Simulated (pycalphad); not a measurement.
All values are pycalphad results on the COST 507 light-alloy database (1999) (1 atm), not direct measurements. These are 1990s assessments: newer ones move some temperatures and phases. Not assessed as a whole: an extrapolation from subsystems, which can miss ternary compounds. Phase fractions are per mole of atoms.

**Question.** Give the equilibrium state of Al-2.85Si-4.66Mg-9.08Cu (at.%) at 530 K.

**Answer.** fcc, fraction 0.654, with 0.03 Si, 0.02 Mg, 0.11 Cu at.%; ALCU_THETA, fraction 0.271, with no Si, no Mg, 33.2 Cu at.%; MG2SI, fraction 0.070, with 33.3 Si, 66.7 Mg, no Cu at.%; diamond (Si), fraction 0.005, with >99.99 Si, no Mg, no Cu at.%.

**Question.** Give the equilibrium state of Al-2.85Si-4.66Mg-9.08Cu (at.%) at 810 K.

**Answer.** liquid, fraction 0.719, with 3.8 Si, 6.0 Mg, 12.1 Cu at.%; fcc, fraction 0.281, with 0.31 Si, 1.2 Mg, 1.5 Cu at.%.

Database names, with the compositions (at.%) that they take in these runs: ALCU_THETA: Al 67 Cu 32; MG2SI: Mg 67 Si 33. An entry "none" or "no" means that the model of the phase leaves that element out.
